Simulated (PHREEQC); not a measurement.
PHREEQC input (Pitzer model, pitzer.dat):

```
SOLUTION 1
  temp 25
  units mol/kgw
  pH 7 charge
  Cl 4.3
  S(6) 0.16
  Mg 0.16
  Si 0.00084
SOLUTION 2
  temp 25
  units mol/kgw
  pH 7 charge
  Cl 0.03
  Sr 0.015
END
SELECTED_OUTPUT 1
  -reset false
  -pH true
  -pe true
  -ionic_strength true
  -water true
  -totals Cl Mg S Si Sr
  -molalities H+ Mg+2 Sr+2 Cl- SO4-2 H4SiO4 OH- HSO4- MgOH+ H3SiO4-
    H2SiO4-2
  -equilibrium_phases Bischofite Brucite Celestite Epsomite Hexahydrite Kieserite SiO2(a) MgCl2_4H2O
PRINT
  -reset false
MIX 1
  1 1
  2 0
EQUILIBRIUM_PHASES 1
  Bischofite 0 0
  Brucite 0 0
  Celestite 0 0
  Epsomite 0 0
  Hexahydrite 0 0
  Kieserite 0 0
  SiO2(a) 0 0
  MgCl2_4H2O 0 0
END
# ... the last block is repeated for the other 10 points of share of solution B
```

Selected output (columns that matter, 11 of 11 rows; share of solution B added in front):

```
share of solution B	pH	mu	Cl	Mg	S	Si	Sr	m_H+	m_Mg+2	m_Sr+2	m_Cl-	m_SO4-2	m_H4SiO4	Celestite
0	-1.4694	4.6891	4.3	0.16	0.16	0.00084	0	4.1746	0.16	0	4.3	0.034571	0.00084	0
0.1	-1.3103	4.2275	3.873	0.144	0.144	0.000756	0.0015	3.7585	0.144	0.0015	3.873	0.032526	0.000756	0
0.2	-1.1475	3.7626	3.446	0.128	0.12706	0.000672	0.0020561	3.3427	0.128	0.0020561	3.446	0.02973	0.000672	0.00094387
0.3	-0.98013	3.2961	3.019	0.112	0.10992	0.000588	0.0024212	2.9265	0.112	0.0024212	3.019	0.026374	0.000588	0.0020788
0.4	-0.80627	2.8288	2.592	0.096	0.092803	0.000504	0.0028026	2.5098	0.096	0.0028026	2.592	0.022583	0.000504	0.0031974
0.5	-0.62313	2.3608	2.165	0.08	0.075685	0.00042	0.003185	2.0928	0.08	0.003185	2.165	0.018465	0.00042	0.004315
0.6	-0.42592	1.8924	1.738	0.064	0.058555	0.000336	0.0035546	1.6756	0.064	0.0035546	1.738	0.01415	0.000336	0.0054454
0.7	-0.20549	1.4239	1.311	0.048	0.041416	0.000252	0.0039163	1.2584	0.048	0.0039163	1.311	0.0097997	0.000252	0.0065837
0.8	0.058822	0.95598	0.884	0.032	0.024374	0.000168	0.0043742	0.84124	0.032	0.0043742	0.884	0.0056147	0.000168	0.0076258
0.9	0.43367	0.49097	0.457	0.016	0.0083046	8.4e-05	0.0058046	0.42363	0.016	0.0058046	0.457	0.001931	8.4e-05	0.0076954
1	6.9839	0.045	0.03	0	0	0	0.015	1.2457e-07	0	0.015	0.03	0	0	0
```

In brines, pH and single-ion activities rest on the MacInnes convention.
